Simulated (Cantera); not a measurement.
A closed system holds: 1 mol C, 1.8 mol H₂O, 92 mol H₂, 1.7 mol NH₃, held at 0.000250 bar.

Equilibrium computed with Cantera from the NASA thermochemical tables; the gas is ideal and each condensed phase is pure. Candidate condensed phases: C, C₆H₆, C₇H₈, C₈H₁₈, H₂O; 136 gas species. Rates play no part. All values below are at 2350 K.

Base state: H 0.530, H₂ 0.451, CO 0.00746, N₂ 0.00635, H₂O 0.00437, OH 0.000885, O 0.000703, CO₂ 1.26e-5 (mole fractions); condensed: gas only.

What changes in the equilibrium state with this change: H₂O from 1.8 to 0.59 mol?


```json
[
 {"species": "H", "before": "0.530", "after": "0.532"},
 {"species": "H₂", "before": "0.451", "after": "0.455"},
 {"species": "N₂", "before": "0.00635", "after": "0.00572"},
 {"species": "H₂O", "before": "0.00437", "after": "<1e-9"},
 {"species": "CO", "before": "0.00746", "after": "0.00448"},
 {"species": "HCN", "before": "<1e-9", "after": "0.00129"},
 {"species": "OH", "before": "0.000885", "after": "<1e-9"},
 {"species": "C₂H₂ (acetylene)", "before": "<1e-9", "after": "0.000710"},
 {"species": "O", "before": "0.000703", "after": "<1e-9"}
]
```

What changes in the equilibrium state with this change: pressure from 0.000250 bar to 0.0100 bar?


```tsv
species	before	after
H₂	0.451	0.859
H	0.530	0.116
CO	0.00746	0.00958
H₂O	0.00437	0.00747
O	0.000703	1.58e-5
OH	0.000885	0.000173
N₂	0.00635	0.00815
CO₂	1.26e-5	1.45e-5
```
